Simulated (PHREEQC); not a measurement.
Part of a PHREEQC output (ion-association model, wateq4f.dat) (species under 1e-09 mol/kgw left out):

```
Initial solution 1.

-----------------------------Solution composition------------------------------

	Elements           Molality       Moles

	C(4)              1.600e-01   1.600e-01
	K                 3.200e-01   3.200e-01

----------------------------Description of solution----------------------------

                                       pH  =  11.426      Charge balance
                                       pe  =   4.000
                        Activity of water  =   0.992
                 Ionic strength (mol/kgw)  =   4.758e-01
                       Mass of water (kg)  =   1.000e+00
                 Total alkalinity (eq/kg)  =   3.200e-01
                       Total CO2 (mol/kg)  =   1.600e-01
                       Temperature (°C)  =  25.00
                  Electrical balance (eq)  =  -6.607e-13
 Percent error, 100*(Cat-|An|)/(Cat+|An|)  =  -0.00
                               Iterations  =   9
                                  Total H  = 1.110208e+02
                                  Total O  = 5.599039e+01

----------------------------Distribution of species----------------------------

                                               Log       Log       Log    mole V
   Species          Molality    Activity  Molality  Activity     Gamma  cm³/mol

   OH-             4.164e-03   2.651e-03    -2.380    -2.577    -0.196     (0)
   H2O             5.551e+01   9.918e-01     1.744    -0.004     0.000     18.07
C(4)          1.600e-01
   CO3-2           1.558e-01   3.629e-02    -0.807    -1.440    -0.633     (0)
   HCO3-           4.172e-03   2.898e-03    -2.380    -2.538    -0.158     (0)
   CO2             2.206e-08   2.461e-08    -7.656    -7.609     0.048     (0)
K             3.200e-01
   K+              3.200e-01   2.071e-01    -0.495    -0.684    -0.189     (0)

------------------------------Saturation indices-------------------------------

  Phase               SI** log IAP   log K(298 K,   1 atm)

  CO2(g)           -6.14     -7.61   -1.47  CO2
  H2(g)           -30.85    -34.00   -3.15  H2
  H2O(g)           -1.51     -0.00    1.51  H2O
  O2(g)           -21.49    -24.38   -2.89  O2

**For a gas, SI = log10(fugacity). Fugacity = pressure * phi / 1 atm.
  For ideal gases, phi = 1.
```

Problem. What share of the C does its main species hold, and what mean charge does dissolved C carry?

Solution. CO3-2 holds 97 % of the C; over all its species the charge per C is -1.97.

No solid was allowed to form. Complexes and solids missing from the database can't appear. Rows of some solids may be left out of the saturation table. The pe isn't typed and stays at its default of 4, so the indices of metals, sulfur and redox gases mean little.
